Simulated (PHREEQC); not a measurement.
Make-up at 50 °C: 0.032 mol/kgw HBr, 0.0021 mol/kgw AlCl3 and 0.017 mol/kgw MnSO4. It is in equilibrium with CO2 at log p = 0 (atm). Otherwise closed; pH follows from the charge balance.

The numbers come from PHREEQC with the ion-association model, phreeqc.dat.

Give the saturation index SI = log(IAP/K) of Rhodochrosite (MnCO3), Gibbsite (Al(OH)3), before anything precipitates. Which could form?

Rhodochrosite -5.79; Gibbsite -5.59. All of them are undersaturated. (pH 1.70.)

Away from 25 °C the constants follow the database's enthalpies or fits; those with neither stay at their 25 °C values.

A positive SI says that a solid can form, not how fast.
